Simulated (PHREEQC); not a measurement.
Part of a PHREEQC output (ion-association model, wateq4f.dat) (species under 1e-09 mol/kgw left out):

```
Initial solution 1.

-----------------------------Solution composition------------------------------

	Elements           Molality       Moles

	C(4)              8.000e-03   8.000e-03
	K                 8.000e-03   8.000e-03

----------------------------Description of solution----------------------------

                                       pH  =   8.256      Charge balance
                                       pe  =   4.000
                        Activity of water  =   1.000
                 Ionic strength (mol/kgw)  =   8.087e-03
                       Mass of water (kg)  =   1.000e+00
                 Total alkalinity (eq/kg)  =   8.000e-03
                       Total CO2 (mol/kg)  =   8.000e-03
                       Temperature (°C)  =  25.00
                  Electrical balance (eq)  =   3.464e-16
 Percent error, 100*(Cat-|An|)/(Cat+|An|)  =   0.00
                               Iterations  =   6
                                  Total H  = 1.110203e+02
                                  Total O  = 5.553013e+01

----------------------------Distribution of species----------------------------

                                               Log       Log       Log    mole V
   Species          Molality    Activity  Molality  Activity     Gamma  cm³/mol

   OH-             1.986e-06   1.805e-06    -5.702    -5.744    -0.042     (0)
   H+              6.029e-09   5.546e-09    -8.220    -8.256    -0.036      0.00
   H2O             5.551e+01   9.997e-01     1.744    -0.000     0.000     18.07
C(4)          8.000e-03
   HCO3-           7.824e-03   7.143e-03    -2.107    -2.146    -0.040     (0)
   CO2             8.893e-05   8.909e-05    -4.051    -4.050     0.001     (0)
   CO3-2           8.695e-05   6.040e-05    -4.061    -4.219    -0.158     (0)
K             8.000e-03
   K+              8.000e-03   7.272e-03    -2.097    -2.138    -0.041     (0)

------------------------------Saturation indices-------------------------------

  Phase               SI** log IAP   log K(298 K,   1 atm)

  CO2(g)           -2.58     -4.05   -1.47  CO2
  H2(g)           -24.51    -27.66   -3.15  H2
  H2O(g)           -1.51     -0.00    1.51  H2O
  O2(g)           -34.16    -37.06   -2.89  O2

**For a gas, SI = log10(fugacity). Fugacity = pressure * phi / 1 atm.
  For ideal gases, phi = 1.
```

### Question
What share of the C does its main species hold, and what mean charge does dissolved C carry?

### Answer
HCO3- holds 98 % of the C; over all its species the charge per C is -1.00.

This is a speciation only: nothing precipitates in the calculation. Species that the database lacks are ignored. Rows of some solids may be left out of the saturation table. The pe isn't typed and stays at its default of 4, so the indices of metals, sulfur and redox gases mean little.
